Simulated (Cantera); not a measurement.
What does this Cantera script print?

```python
import numpy as np
import cantera as ct

gas_names = """
    O2 N2
""".split()
cond_names = """
    AL(cr) ALN(s) AL2O3(a)
""".split()


# ... load() reads the species with a 1 bar reference pressure and builds the phases ...
species = {s.name: s for s in load("nasa_gas.yaml", gas_names) + load("nasa_condensed.yaml", cond_names)}
T = 650
g = {n: (s.thermo.h(T) - T * s.thermo.s(T)) / (ct.gas_constant * T * np.log(10)) for n, s in species.items()}
valid = cond_names  # the entries whose range holds T


def stable(la, lb):
    # potentials (over RT ln 10) of the two non-metals from log10 p(O2) and log10 p(N2) in bar
    mu = {}
    mu["O"] = (g["O2"] + la) / 2
    mu["N"] = (g["N2"] + lb) / 2
    cost = {}
    for n in valid:
        c = species[n].composition
        cost[n] = (g[n] - sum(c.get(e, 0) * m for e, m in mu.items())) / c["Al"]
    return min(cost, key=cost.get)


results = []
for lb in [0, -2.7, -5.4, -8.1, -10.8, -13.5, -16.2, -18.9, -21.6, -24.3, -27]:
    row = [stable(la, lb) for la in [-60, -56.6, -53.2, -49.8, -46.4, -43.1, -39.7, -36.3, -32.9, -29.5, -26.1, -22.7, -19.3, -15.9, -12.6, -9.2, -5.8, -2.4, 1]]
    results.append(row)
    print(f"{lb:6.1f}  " + " ".join(f"{valid.index(n):x}" for n in row))
print("key: " + ", ".join(f"{i:x} {n}" for i, n in enumerate(valid)))
```

Result:

```
   0.0  1 1 1 2 2 2 2 2 2 2 2 2 2 2 2 2 2 2 2
  -2.7  1 1 2 2 2 2 2 2 2 2 2 2 2 2 2 2 2 2 2
  -5.4  1 1 2 2 2 2 2 2 2 2 2 2 2 2 2 2 2 2 2
  -8.1  1 2 2 2 2 2 2 2 2 2 2 2 2 2 2 2 2 2 2
 -10.8  1 2 2 2 2 2 2 2 2 2 2 2 2 2 2 2 2 2 2
 -13.5  2 2 2 2 2 2 2 2 2 2 2 2 2 2 2 2 2 2 2
 -16.2  2 2 2 2 2 2 2 2 2 2 2 2 2 2 2 2 2 2 2
 -18.9  2 2 2 2 2 2 2 2 2 2 2 2 2 2 2 2 2 2 2
 -21.6  2 2 2 2 2 2 2 2 2 2 2 2 2 2 2 2 2 2 2
 -24.3  2 2 2 2 2 2 2 2 2 2 2 2 2 2 2 2 2 2 2
 -27.0  2 2 2 2 2 2 2 2 2 2 2 2 2 2 2 2 2 2 2
key: 0 AL(cr), 1 ALN(s), 2 AL2O3(a)
```

Standard-state values (1 bar) from the NASA 1993 polynomials, evaluated with Cantera.
